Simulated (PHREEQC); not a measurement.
PHREEQC input (ion-association model, wateq4f.dat):

```
SOLUTION 1
  temp 25
  units mol/kgw
  pH 7 charge
  F 0.033041
  Na 4.1e-05
  S(6) 0.0016
END
```

Output (species under 1e-10 mol/kgw left out):

```
Initial solution 1.

-----------------------------Solution composition------------------------------

	Elements           Molality       Moles

	F                 3.304e-02   3.304e-02
	Na                4.100e-05   4.100e-05
	S(6)              1.600e-03   1.600e-03

----------------------------Description of solution----------------------------

                                       pH  =   2.239      Charge balance
                                       pe  =   4.000
                        Activity of water  =   0.999
                 Ionic strength (mol/kgw)  =   7.417e-03
                       Mass of water (kg)  =   1.000e+00
                 Total alkalinity (eq/kg)  =  -3.620e-02
                       Temperature (°C)  =  25.00
                  Electrical balance (eq)  =  -3.300e-14
 Percent error, 100*(Cat-|An|)/(Cat+|An|)  =  -0.00
                               Iterations  =   8
                                  Total H  = 1.110486e+02
                                  Total O  = 5.551262e+01

----------------------------Distribution of species----------------------------

                                               Log       Log       Log    mole V
   Species          Molality    Activity  Molality  Activity     Gamma  cm³/mol

   H+              6.258e-03   5.774e-03    -2.204    -2.239    -0.035      0.00
   H2O             5.551e+01   9.993e-01     1.744    -0.000     0.000     18.07
F             3.304e-02
   HF              2.569e-02   2.574e-02    -1.590    -1.589     0.001     (0)
   F-              3.259e-03   2.972e-03    -2.487    -2.527    -0.040     (0)
   H2F2            1.723e-03   1.726e-03    -2.764    -2.763     0.001     (0)
   HF2-            3.218e-04   2.935e-04    -3.492    -3.532    -0.040     (0)
   NaF             6.366e-08   6.377e-08    -7.196    -7.195     0.001     (0)
Na            4.100e-05
   Na+             4.078e-05   3.728e-05    -4.390    -4.428    -0.039     (0)
   NaSO4-          1.599e-07   1.465e-07    -6.796    -6.834    -0.038     (0)
   NaF             6.366e-08   6.377e-08    -7.196    -7.195     0.001     (0)
S(6)          1.600e-03
   SO4-2           1.118e-03   7.841e-04    -2.951    -3.106    -0.154     (0)
   HSO4-           4.814e-04   4.401e-04    -3.317    -3.356    -0.039     (0)
   NaSO4-          1.599e-07   1.465e-07    -6.796    -6.834    -0.038     (0)

------------------------------Saturation indices-------------------------------

  Phase               SI** log IAP   log K(298 K,   1 atm)

  H2(g)           -12.48    -15.63   -3.15  H2
  H2O(g)           -1.51     -0.00    1.51  H2O
  Mirabilite      -10.85    -11.97   -1.11  Na2SO4:10H2O
  O2(g)           -58.23    -61.13   -2.89  O2
  Thenardite      -11.78    -11.96   -0.18  Na2SO4

**For a gas, SI = log10(fugacity). Fugacity = pressure * phi / 1 atm.
  For ideal gases, phi = 1.
```

This is a speciation only: nothing precipitates in the calculation. wateq4f.dat counts part of the HF as a dimer, H2F2, which phreeqc.dat doesn't know; its constant is uncertain. Rows of some solids may be left out of the saturation table. The pe isn't typed and stays at its default of 4, so the indices of metals, sulfur and redox gases mean little.
